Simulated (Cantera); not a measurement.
What does this Cantera script print?

```python
import numpy as np
import cantera as ct

gas = ct.Solution("gri30.yaml")
gas.TPX = 1450, 101325, {'CH4': 1, 'CO2': 2.1}
inlet = ct.Reservoir(gas, clone=True)

reactor = ct.IdealGasConstPressureReactor(gas, energy="off", clone=False)
exhaust = ct.Reservoir(gas, clone=True)
tau = [1, 0.41, 0.16, 0.063, 0.025, 0.0097, 0.0038, 0.0015, 0.00059, 0.00023][0]
for a, b in ((inlet, reactor), (reactor, exhaust)):
    ct.MassFlowController(a, b, mdot=lambda t: reactor.mass / tau)
net = ct.ReactorNet([reactor])
show = ['CH4', 'CO2', 'H2O2', 'O2', 'C2H2', 'CH2CO', 'CH2O']

rows = []
print(f"{'tau/s':>10s}{'T/K':>9s}" + "".join(f"{s:>11s}" for s in show))
for tau in [1, 0.41, 0.16, 0.063, 0.025, 0.0097, 0.0038, 0.0015, 0.00059, 0.00023]:
    net.initial_time = 0.0
    net.advance(30 * tau)
    before = gas.X
    net.advance(40 * tau)
    drift = np.max(np.abs(gas.X - before) / (gas.X + 1e-9))
    rows.append([gas.T, *gas[show].X, drift])
    print(f"{tau:10.3e}{gas.T:9.1f}" + "".join(f"{x:11.3e}" for x in gas[show].X))
```

Result:

```
     tau/s      T/K        CH4        CO2       H2O2         O2       C2H2      CH2CO       CH2O
 1.000e+00   1450.0  1.998e-01  5.328e-01  5.329e-15  8.170e-13  4.214e-02  1.046e-05  2.959e-06
 4.100e-01   1450.0  2.545e-01  6.127e-01  1.202e-15  4.583e-13  2.247e-02  3.048e-06  2.888e-06
 1.600e-01   1450.0  2.903e-01  6.545e-01  2.256e-16  1.628e-13  9.165e-03  6.179e-07  3.129e-06
 6.300e-02   1450.0  3.088e-01  6.705e-01  4.275e-17  3.919e-14  2.721e-03  8.759e-08  3.295e-06
 2.500e-02   1450.0  3.174e-01  6.757e-01  9.161e-18  7.053e-15  4.974e-04  8.141e-09  2.959e-06
 9.700e-03   1450.0  3.208e-01  6.771e-01  2.871e-18  1.225e-15  4.846e-05  5.906e-10  1.980e-06
 3.800e-03   1450.0  3.220e-01  6.773e-01  1.587e-18  2.989e-16  3.343e-06  4.567e-11  8.973e-07
 1.500e-03   1450.0  3.224e-01  6.774e-01  1.274e-18  9.750e-17  2.256e-07  4.169e-12  2.897e-07
 5.900e-04   1450.0  3.225e-01  6.774e-01  1.180e-18  3.554e-17  1.464e-08  4.010e-13  7.053e-08
 2.300e-04   1450.0  3.225e-01  6.774e-01  1.121e-18  1.310e-17  6.551e-10  3.273e-14  1.090e-08
```

Computed with Cantera and GRI-Mech 3.0 (53 species, 325 reactions).
